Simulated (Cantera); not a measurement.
Mixture: C2H4 : O2 : N2 = 1 : 5.26 : 19.8 (molar parts), at 27800 Torr, adiabatic and at constant pressure. Ignition delay is the time to a rise of 400 K.

Detailed kinetics in Cantera: GRI-Mech 3.0 (53 species, 325 reactions). GRI-Mech 3.0 was tuned for natural gas; its chemistry of ethylene as a main component is partial and can be far from experiment. The pressure lies above the range GRI-Mech 3.0 was tuned for (to about 10 atm).

**Question.** What does this change do: pressure from 27800 Torr to 1800 Torr?

**Answer.** 
```tsv
quantity	before	after
delay at 1200 K	1.06 ms	0.469 ms
delay at 1400 K	28.7 µs	31.7 µs
delay at 1600 K	2.12 µs	12.3 µs
delay at 1800 K	0.666 µs	6.56 µs
delay at 2000 K	0.339 µs	4.01 µs
apparent activation energy between 1900 and 2100 K	94 kJ/mol	74 kJ/mol
```
Where the delays flatten at high temperature, the 400 K rule measures the pace of heat release, not the induction time.

**Question.** What does this change do: pressure from 27800 Torr to 750 Torr?

**Answer.** 
```
quantity                                               before      after
--------------------------------------------------  ---------  ---------
delay at 1200 K                                       1.06 ms   0.356 ms
delay at 1400 K                                       28.7 µs    63.4 µs
delay at 1600 K                                       2.12 µs    27.6 µs
delay at 1800 K                                      0.666 µs    15.2 µs
delay at 2000 K                                      0.339 µs    9.38 µs
apparent activation energy between 1900 and 2100 K  94 kJ/mol  74 kJ/mol
```
Where the delays flatten at high temperature, the 400 K rule measures the pace of heat release, not the induction time.
